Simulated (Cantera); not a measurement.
Input (Python, Cantera) and output of one run.

```python
import numpy as np
import cantera as ct

gas_names = """
    O VO2 OH H
""".split()
cond_names = """
    VO(s) VO(L) V2O3(s) V2O3(L)
""".split()


# ... load() reads the species with a 1 bar reference pressure and builds the phases ...
species = {s.name: s for s in load("nasa_gas.yaml", gas_names) + load("nasa_condensed.yaml", cond_names)}
# Each term lists the table entries of one substance; the one whose range holds T is used.
reactions = {
    'O(g) + VO = VO2(g)':
        [(-1, ['O']), (-1, ['VO(s)', 'VO(L)']), (1, ['VO2'])],
    'OH(g) + V2O3 = 2 VO2(g) + H(g)':
        [(-1, ['OH']), (-1, ['V2O3(s)', 'V2O3(L)']), (2, ['VO2']), (1, ['H'])],
}


def pick(names, T):
    return next(species[n] for n in names if species[n].thermo.min_temp <= T <= species[n].thermo.max_temp)


results = []
for label, terms in reactions.items():
    print(label)
    print("     T/K   dH/kJ  dS/(J/K)   dG/kJ   log10 K")
    for T in [300, 2123, 2223, 2323, 2423, 2523, 2623, 2723, 2823, 2923]:
        used = [(nu, pick(names, T)) for nu, names in terms]
        dH = sum(nu * s.thermo.h(T) for nu, s in used) / 1e6
        dS = sum(nu * s.thermo.s(T) for nu, s in used) / 1e3
        dG = dH - T * dS / 1e3
        logK = -dG * 1e6 / (ct.gas_constant * T * np.log(10))
        results.append((label, T, dH, dS, dG, logK, [s.name for _, s in used]))
        print(f"{T:8g} {dH:8.1f} {dS:8.1f} {dG:8.1f} {logK:8.2f}")
```

Output:

```
O(g) + VO = VO2(g)
     T/K   dH/kJ  dS/(J/K)   dG/kJ   log10 K
     300    -50.1     65.0    -69.6    12.11
    2123   -157.2    -13.2   -129.1     3.18
    2223   -159.7    -14.4   -127.7     3.00
    2323   -162.3    -15.5   -126.2     2.84
    2423   -164.9    -16.6   -124.6     2.69
    2523   -167.5    -17.7   -122.9     2.54
    2623   -170.1    -18.7   -121.1     2.41
    2723   -172.6    -19.6   -119.2     2.29
    2823   -175.2    -20.6   -117.1     2.17
    2923   -177.8    -21.5   -115.0     2.06
OH(g) + V2O3 = 2 VO2(g) + H(g)
     T/K   dH/kJ  dS/(J/K)   dG/kJ   log10 K
     300    932.1    363.2    823.2  -143.32
    2123    849.3    286.5    241.2    -5.93
    2223    841.9    283.0    212.7    -5.00
    2323    834.1    279.6    184.6    -4.15
    2423    710.9    227.0    160.9    -3.47
    2523    705.3    224.7    138.3    -2.86
    2623    699.6    222.5    116.0    -2.31
    2723    693.9    220.4     93.8    -1.80
    2823    688.3    218.3     71.9    -1.33
    2923    682.5    216.3     50.2    -0.90
```

Standard-state values (1 bar) from the NASA 1993 polynomials, evaluated with Cantera. VO: taken at fixed stoichiometry. Condensed species are held in their standard states even where they would react or evaporate.
